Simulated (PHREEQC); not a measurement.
Dissolve 0.0061 mol/kgw H3AsO3 and 0.00065 mol/kgw NaHCO3 at 89 °C. Closed to the air; pH follows from the charge balance.

The numbers come from PHREEQC with the ion-association model, wateq4f.dat.

Precipitation was switched off in this run.

Predict the pH.

pH 6.77.

In which forms is C present?

HCO3- 72 %, CO2 28 % of the C.

Species that the database lacks are ignored. Constants without temperature data keep their 25 °C values here.
